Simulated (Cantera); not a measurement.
A closed system holds: 1 mol Ti, a varied amount of C3H8, 36 mol N2, held at 1650 K and 2.03 Torr.

Method: chemical equilibrium by Gibbs-energy minimisation in Cantera with the NASA 1993 tables (ideal gas, pure condensed phases). Candidate condensed phases: C, C6H6, C7H8, C8H18, Ti, TiC, TiN; 93 gas species. TiC: taken at fixed stoichiometry. Rates play no part.

Problem. At 0.69 mol C3H8, list the 5 most abundant gas species with their mole fractions, and the condensed phases.

Solution. N2 0.928, H2 0.0706, HCN 0.000707, H 0.000465, HNC 1.86e-5. Condensed: C(graphite) + TiC(s).
